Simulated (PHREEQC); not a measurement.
Part of a PHREEQC output (ion-association model, wateq4f.dat) (species under 1e-09 mol/kgw left out):

```
Initial solution 1.

-----------------------------Solution composition------------------------------

	Elements           Molality       Moles

	Cd                1.100e-01   1.100e-01
	Cl                2.231e-01   2.231e-01

----------------------------Description of solution----------------------------

                                       pH  =   2.598      Charge balance
                                       pe  =   4.000
                        Activity of water  =   0.996
                 Ionic strength (mol/kgw)  =   1.332e-01
                       Mass of water (kg)  =   1.000e+00
                 Total alkalinity (eq/kg)  =  -3.100e-03
                       Temperature (°C)  =  25.00
                  Electrical balance (eq)  =  -3.907e-10
 Percent error, 100*(Cat-|An|)/(Cat+|An|)  =  -0.00
                               Iterations  =  13
                                  Total H  = 1.110155e+02
                                  Total O  = 5.550622e+01

----------------------------Distribution of species----------------------------

                                               Log       Log       Log    mole V
   Species          Molality    Activity  Molality  Activity     Gamma  cm³/mol

   H+              3.100e-03   2.522e-03    -2.509    -2.598    -0.090      0.00
   H2O             5.551e+01   9.962e-01     1.744    -0.002     0.000     18.07
Cd            1.100e-01
   CdCl+           7.069e-02   5.412e-02    -1.151    -1.267    -0.116     (0)
   Cd+2            1.981e-02   6.805e-03    -1.703    -2.167    -0.464     (0)
   CdCl2           1.822e-02   1.879e-02    -1.739    -1.726     0.013     (0)
   CdCl3-          1.289e-03   9.871e-04    -2.890    -3.006    -0.116     (0)
   CdOHCl          8.561e-09   8.828e-09    -8.067    -8.054     0.013     (0)
Cl            2.231e-01
   Cl-             1.121e-01   8.327e-02    -0.950    -1.079    -0.129     (0)
   CdCl+           7.069e-02   5.412e-02    -1.151    -1.267    -0.116     (0)
   CdCl2           1.822e-02   1.879e-02    -1.739    -1.726     0.013     (0)
   CdCl3-          1.289e-03   9.871e-04    -2.890    -3.006    -0.116     (0)
   CdOHCl          8.561e-09   8.828e-09    -8.067    -8.054     0.013     (0)

------------------------------Saturation indices-------------------------------

  Phase               SI** log IAP   log K(298 K,   1 atm)

  Cd(gamma)       -23.76    -10.17   13.59  Cd
  Cd(OH)2         -10.62      3.03   13.65  Cd(OH)2
  Cd(OH)2(a)      -10.70      3.03   13.73  Cd(OH)2
  CdCl2            -3.65     -4.33   -0.68  CdCl2
  CdCl2:2.5H2O     -2.39     -4.33   -1.94  CdCl2:2.5H2O
  CdCl2:H2O        -2.62     -4.33   -1.71  CdCl2:H2O
  CdMetal         -23.66    -10.17   13.49  Cd
  CdOHCl           -4.17     -0.65    3.52  CdOHCl
  H2(g)           -13.20    -16.35   -3.15  H2
  H2O(g)           -1.51     -0.00    1.51  H2O
  Monteponite     -10.74      3.03   13.77  CdO
  O2(g)           -56.80    -59.69   -2.89  O2

**For a gas, SI = log10(fugacity). Fugacity = pressure * phi / 1 atm.
  For ideal gases, phi = 1.
```

Task: What share of the Cd does its main species hold, and what mean charge does dissolved Cd carry?

Result: CdCl+ holds 64 % of the Cd; over all its species the charge per Cd is 0.99.

Precipitation was switched off in this run. Rows of some solids may be left out of the saturation table. The pe isn't typed and stays at its default of 4, so the indices of metals, sulfur and redox gases mean little.
